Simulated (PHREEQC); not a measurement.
PHREEQC input (ion-association model, phreeqc.dat):

```
SOLUTION 1
  temp 25
  units mmol/kgw
  pH 7 charge
  S(6) 29
  Li 58.041
  N(5) 0.041
  Cl 0.186
  Mn(2) 0.093
END
```

Output (species under 1e-10 mol/kgw left out):

```
Initial solution 1.

-----------------------------Solution composition------------------------------

	Elements           Molality       Moles

	Cl                1.860e-04   1.860e-04
	Li                5.804e-02   5.804e-02
	Mn(2)             9.300e-05   9.300e-05
	N(5)              4.100e-05   4.100e-05
	S(6)              2.900e-02   2.900e-02

----------------------------Description of solution----------------------------

                                       pH  =   7.129      Charge balance
                                       pe  =   4.000
    Specific Conductance (µS/cm,  25°C)  = 4858
                        Density (g/cm³)  =   0.99989
                               Volume (L)  =   1.00331
                        Activity of water  =   0.999
                 Ionic strength (mol/kgw)  =   8.201e-02
                       Mass of water (kg)  =   1.000e+00
                 Total alkalinity (eq/kg)  =   8.587e-19
                       Temperature (°C)  =  25.00
                  Electrical balance (eq)  =   2.082e-17
 Percent error, 100*(Cat-|An|)/(Cat+|An|)  =   0.00
                               Iterations  =   5
                                  Total H  = 1.110124e+02
                                  Total O  = 5.562234e+01

----------------------------Distribution of species----------------------------

                                               Log       Log       Log    mole V
   Species          Molality    Activity  Molality  Activity     Gamma  cm³/mol

   OH-             1.752e-07   1.360e-07    -6.757    -6.866    -0.110     -3.78
   H+              8.916e-08   7.431e-08    -7.050    -7.129    -0.079      0.00
   H2O             5.551e+01   9.986e-01     1.744    -0.001     0.000     18.07
Cl            1.860e-04
   Cl-             1.860e-04   1.452e-04    -3.731    -3.838    -0.107     18.31
   MnCl+           1.649e-08   1.312e-08    -7.783    -7.882    -0.099     -2.94
Li            5.804e-02
   Li+             5.547e-02   4.474e-02    -1.256    -1.349    -0.093     -1.17
   LiSO4-          2.575e-03   2.048e-03    -2.589    -2.689    -0.099     (0)
Mn(2)         9.300e-05
   Mn+2            5.239e-05   2.217e-05    -4.281    -4.654    -0.373    -18.33
   MnSO4           4.058e-05   4.136e-05    -4.392    -4.383     0.008     22.54
   MnCl+           1.649e-08   1.312e-08    -7.783    -7.882    -0.099     -2.94
   MnOH+           9.626e-09   7.658e-09    -8.017    -8.116    -0.099     (0)
N(5)          4.100e-05
   NO3-            4.100e-05   3.154e-05    -4.387    -4.501    -0.114     29.74
S(6)          2.900e-02
   SO4-2           2.638e-02   1.049e-02    -1.579    -1.979    -0.401     15.47
   LiSO4-          2.575e-03   2.048e-03    -2.589    -2.689    -0.099     (0)
   MnSO4           4.058e-05   4.136e-05    -4.392    -4.383     0.008     22.54
   HSO4-           9.563e-08   7.578e-08    -7.019    -7.120    -0.101     40.51

------------------------------Saturation indices-------------------------------

  Phase               SI** log IAP   log K(298 K,   1 atm)

  H2(g)           -22.31    -25.41   -3.10  H2
  H2O(g)           -1.50     -0.00    1.50  H2O
  Hausmannite      -9.96     51.07   61.03  Mn3O4
  Manganite        -4.61     20.73   25.34  MnOOH
  O2(g)           -38.67    -41.57   -2.89  O2
  Pyrochroite      -5.60      9.60   15.20  Mn(OH)2
  Pyrolusite       -9.52     31.86   41.38  MnO2:H2O

**For a gas, SI = log10(fugacity). Fugacity = pressure * phi / 1 atm.
  For ideal gases, phi = 1.
```

No solid was allowed to form. Rows of some solids may be left out of the saturation table. The pe isn't typed and stays at its default of 4, so the indices of metals, sulfur and redox gases mean little. The printed conductance leaves out ions that have no diffusion coefficient in the database.
